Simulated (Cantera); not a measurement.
Input: 1 mol Ti(NMe2)4, 8.1 mol O2, 54 mol N2, held at 10.0 Torr.

Equilibrium computed with Cantera from the NASA thermochemical tables; the gas is ideal and each condensed phase is pure. Candidate condensed phases: C, C6H6, C7H8, C8H18, H2O, Ti, TiC, TiN, TiO, TiO2, Ti2O3, Ti3O5, Ti4O7; 139 gas species. The feed counts by its element totals alone. Equilibrium is a limit: real reactors are often held back by kinetics, nucleation or transport. All values below are at 1123 K.

Base state: N2 0.737, H2 0.108, CO 0.0738, H2O 0.0501, CO2 0.0314 (mole fractions); condensed: TiO2(rutile).

What changes in the equilibrium state with this change: O2 from 8.1 to 1.4 mol?


```json
[
 {"species": "N2", "before": "0.737", "after": "0.789"},
 {"species": "H2", "before": "0.108", "after": "0.171"},
 {"species": "CO", "before": "0.0738", "after": "0.0398"},
 {"species": "H2O", "before": "0.0501", "after": "5.98e-6"},
 {"species": "CO2", "before": "0.0314", "after": "1.28e-6"},
 {"species": "CH4", "before": "<1e-9", "after": "1.14e-5"},
 {"species": "HCN", "before": "1.18e-9", "after": "1.10e-5"},
 {"species": "TiO2(rutile), mol", "before": "1.00", "after": "0"},
 {"species": "C(graphite), mol", "before": "0", "after": "5.20"},
 {"species": "TiN(s), mol", "before": "0", "after": "1.00"}
]
```
TiN: taken at fixed stoichiometry.

What changes in the equilibrium state with this change: Ti(NMe2)4 replaced by TiCl4?


```csv
species,before,after
N2,0.737,0.854
O2,<1e-9,0.112
Cl2,0,0.0301
H2,0.108,0
CO,0.0738,0
H2O,0.0501,0
CO2,0.0314,0
Cl,0,0.00301
NO,<1e-9,7.94e-5
"TiO2(rutile), mol",1.00,1.000
```
Condensed phases not in the tables: TiOCl. Further candidate phases: TiCl2, TiCl3, TiCl4.
